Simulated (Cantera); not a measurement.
Source: NASA polynomial tables (part measured, part estimated), evaluated in Cantera. Values are per mole of reaction as written; species without (g) are pure solids or liquids, kept so even where they would boil at 1 bar. NbO: taken at fixed stoichiometry.

Question: Between 1498 and 2298 K, where is each reaction favourable under standard conditions?
- H2O(g) + Nb2O5 = 2 NbO2(g) + 2 OH(g)
- Nb2O5 + 6 N(g) = 3 N2O(g) + 2 NbO

Answer: 
- H2O(g) + Nb2O5 = 2 NbO2(g) + 2 OH(g): ΔG° is 979 kJ at 1498 K and 598 kJ at 2298 K; it stays positive (K < 1). ΔH° is 1598 kJ and ΔS° 435 J/K at 2298 K.
- Nb2O5 + 6 N(g) = 3 N2O(g) + 2 NbO: ΔG° is -1017 kJ at 1498 K and -691 kJ at 2298 K; it stays negative (K > 1). ΔH° is -1543 kJ and ΔS° -371 J/K at 2298 K.
